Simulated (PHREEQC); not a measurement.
PHREEQC input (ion-association model, wateq4f.dat):

```
SOLUTION 1
  temp 68
  units mmol/kgw
  pH 7 charge
  S(6) 3.31
  Ca 3.2
  Na 0.22
END
```

Output (species under 1e-12 mol/kgw left out):

```
Initial solution 1.

-----------------------------Solution composition------------------------------

	Elements           Molality       Moles

	Ca                3.200e-03   3.200e-03
	Na                2.200e-04   2.200e-04
	S(6)              3.310e-03   3.310e-03

----------------------------Description of solution----------------------------

                                       pH  =   6.509      Charge balance
                                       pe  =   4.000
                        Activity of water  =   1.000
                 Ionic strength (mol/kgw)  =   1.016e-02
                       Mass of water (kg)  =   1.000e+00
                 Total alkalinity (eq/kg)  =   5.656e-16
                       Temperature (°C)  =  68.00
                  Electrical balance (eq)  =  -1.445e-13
 Percent error, 100*(Cat-|An|)/(Cat+|An|)  =  -0.00
                               Iterations  =   4
                                  Total H  = 1.110124e+02
                                  Total O  = 5.551946e+01

----------------------------Distribution of species----------------------------

                                               Log       Log       Log    mole V
   Species          Molality    Activity  Molality  Activity     Gamma  cm³/mol

   OH-             5.066e-07   4.514e-07    -6.295    -6.345    -0.050     (0)
   H+              3.419e-07   3.097e-07    -6.466    -6.509    -0.043      0.00
   H2O             5.551e+01   9.999e-01     1.744    -0.000     0.000     18.40
Ca            3.200e-03
   Ca+2            2.459e-03   1.588e-03    -2.609    -2.799    -0.190     (0)
   CaSO4           7.408e-04   7.425e-04    -3.130    -3.129     0.001     (0)
   CaHSO4+         3.107e-09   2.775e-09    -8.508    -8.557    -0.049     (0)
   CaOH+           9.472e-10   8.509e-10    -9.024    -9.070    -0.047     (0)
Na            2.200e-04
   Na+             2.177e-04   1.947e-04    -3.662    -3.711    -0.049     (0)
   NaSO4-          2.278e-06   2.043e-06    -5.642    -5.690    -0.047     (0)
S(6)          3.310e-03
   SO4-2           2.567e-03   1.650e-03    -2.591    -2.783    -0.192     (0)
   CaSO4           7.408e-04   7.425e-04    -3.130    -3.129     0.001     (0)
   NaSO4-          2.278e-06   2.043e-06    -5.642    -5.690    -0.047     (0)
   HSO4-           1.625e-07   1.453e-07    -6.789    -6.838    -0.049     (0)
   CaHSO4+         3.107e-09   2.775e-09    -8.508    -8.557    -0.049     (0)

------------------------------Saturation indices-------------------------------

  Phase               SI** log IAP   log K(341 K,   1 atm)

  Gypsum           -0.90     -5.58   -4.69  CaSO4:2H2O
  H2(g)           -21.02    -24.33   -3.31  H2
  H2O(g)           -0.54     -0.00    0.54  H2O
  Mirabilite      -10.84    -10.20    0.64  Na2SO4:10H2O
  O2(g)           -28.51    -31.59   -3.08  O2
  Portlandite      -9.72     10.22   19.94  Ca(OH)2
  Thenardite       -9.97    -10.20   -0.23  Na2SO4

**For a gas, SI = log10(fugacity). Fugacity = pressure * phi / 1 atm.
  For ideal gases, phi = 1.
```

No solid was allowed to form. Species that the database lacks are ignored. At this temperature some constants are extrapolated from 25 °C, and those without enthalpy data are left unchanged. Rows of some solids may be left out of the saturation table. The pe isn't typed and stays at its default of 4, so the indices of metals, sulfur and redox gases mean little. Solids whose constants lack an enthalpy keep their 25 °C log K in the table.
